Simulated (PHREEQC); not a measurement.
Part of a PHREEQC output (ion-association model, phreeqc.dat) (species under 1e-09 mol/kgw left out):

```
Initial solution 1.

-----------------------------Solution composition------------------------------

	Elements           Molality       Moles

	F                 6.000e-01   6.000e-01
	P                 4.550e-03   4.550e-03

----------------------------Description of solution----------------------------

                                       pH  =   1.692      Charge balance
                                       pe  =   4.000
    Specific Conductance (µS/cm,  85°C)  = 20375
                        Density (g/cm³)  =   0.97276
                               Volume (L)  =   1.04080
                        Activity of water  =   0.990
                 Ionic strength (mol/kgw)  =   2.334e-02
                       Mass of water (kg)  =   1.000e+00
                 Total alkalinity (eq/kg)  =  -6.046e-01
                       Temperature (°C)  =  85.00
                  Electrical balance (eq)  =   4.708e-17
 Percent error, 100*(Cat-|An|)/(Cat+|An|)  =   0.00
                               Iterations  =  10
                                  Total H  = 1.116261e+02
                                  Total O  = 5.552442e+01

----------------------------Distribution of species----------------------------

                                               Log       Log       Log    mole V
   Species          Molality    Activity  Molality  Activity     Gamma  cm³/mol

   H+              2.334e-02   2.031e-02    -1.632    -1.692    -0.060      0.00
   H2O             5.551e+01   9.896e-01     1.744    -0.005     0.000     18.60
F             6.000e-01
   HF              5.616e-01   5.647e-01    -0.251    -0.248     0.002     13.97
   HF2-            1.584e-02   1.340e-02    -1.800    -1.873    -0.073     22.32
   F-              6.685e-03   5.628e-03    -2.175    -2.250    -0.075     -2.77
P             4.550e-03
   H3PO4           3.738e-03   3.758e-03    -2.427    -2.425     0.002     49.16
   H2PO4-          8.120e-04   6.927e-04    -3.090    -3.159    -0.069     31.32
   HPO4-2          5.344e-09   2.801e-09    -8.272    -8.553    -0.281      2.92

------------------------------Saturation indices-------------------------------

  Phase               SI** log IAP   log K(358 K,   1 atm)

  H2(g)           -11.63    -14.75   -3.12  H2
  H2O(g)           -0.25     -0.00    0.25  H2O
  O2(g)           -43.66    -46.77   -3.11  O2

**For a gas, SI = log10(fugacity). Fugacity = pressure * phi / 1 atm.
  For ideal gases, phi = 1.
```

What share of the F does its main species hold, and what mean charge does dissolved F carry?

HF holds 94 % of the F; over all its species the charge per F is -0.04.

This is a speciation only: nothing precipitates in the calculation. Away from 25 °C the constants follow the database's enthalpies or fits; those with neither stay at their 25 °C values. Rows of some solids may be left out of the saturation table. The pe isn't typed and stays at its default of 4, so the indices of metals, sulfur and redox gases mean little. The printed conductance leaves out ions that have no diffusion coefficient in the database. Solids whose constants lack an enthalpy keep their 25 °C log K in the table.
